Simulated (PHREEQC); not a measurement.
3.6 g of hydrous ferric oxide (600 m²/g; 0.2 weak and 0.005 strong sites per Fe, Dzombak-Morel constants, diffuse double layer) in 1 kg of water with 0.001 mol/kgw of an inert sodium salt and 0.019 mol/kgw MgCl2, at 25 °C; the pH is set by adding NaOH or the inert anion's acid. O2 is buffered at 0.21 atm. No CO2 enters from the air. Nothing may precipitate in this run.

Equilibrium calculation in PHREEQC: ion-association model, wateq4f.dat.

| pH | Mg sorbed (%) | surface charge σ (C/m²) | surface potential ψ (mV) |
|---|---|---|---|
| 4 | 0.0 | 0.302 | 156 |
| 4.5 | 0.0 | 0.248 | 146 |
| 5 | 0.0 | 0.189 | 133 |
| 5.5 | 0.0 | 0.137 | 117 |
| 6 | 0.1 | 0.094 | 98 |
| 6.5 | [?] | 0.063 | 79 |
| 7 | 5.0 | 0.045 | 65 |
| 7.5 | [?] | [?] | 61 |
| 8 | 18.4 | 0.040 | 61 |
| 8.5 | 22.0 | 0.040 | 61 |
| 9 | 23.4 | 0.040 | 61 |
| 9.5 | 23.9 | 0.040 | 61 |
| 10 | 24.1 | 0.040 | 60 |

**Question.** Some entries are withheld; supply them.

**Answer.** 
- 6.5, Mg sorbed (%): 1.0
- 7.5, Mg sorbed (%): 12.2
- 7.5, surface charge σ (C/m²): 0.041

Along this series the solution becomes supersaturated in solids that the run did not let form, among them Brucite. Species that the database lacks are ignored.
